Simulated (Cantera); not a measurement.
Mixture: 4.00 % C2H4, 20.0 % O2, 76.0 % N2, equivalence ratio 0.60, at 4.93 atm, adiabatic and at constant volume. Ignition delay is the time to a rise of 400 K.

Cantera simulation using GRI-Mech 3.0 (53 species, 325 reactions); the numbers are that mechanism's predictions, not measurements. GRI-Mech 3.0 was tuned for natural gas; its chemistry of ethylene as a main component is partial and can be far from experiment.

**Question.** At T0 = 1400 K, what is the delay, and which 7 reactions control it most (d ln τ / d ln k, from doubling and halving each rate constant)?

**Answer.** The delay is 19.0 µs.
```
reaction                  d ln τ / d ln k   faster rate
------------------------  ---------------  ------------
C2H4 + O <=> CH2CHO + H             -0.76   shortens it
C2H3 + O2 <=> CH2CHO + O            -0.76   shortens it
H + O2 <=> O + OH                   -0.76   shortens it
C2H4 + O <=> CH3 + HCO               0.68  lengthens it
C2H3 + O2 <=> CH2O + HCO             0.61  lengthens it
H + O2 + N2 <=> HO2 + N2             0.26  lengthens it
C2H4 + OH <=> C2H3 + H2O            -0.24   shortens it
```
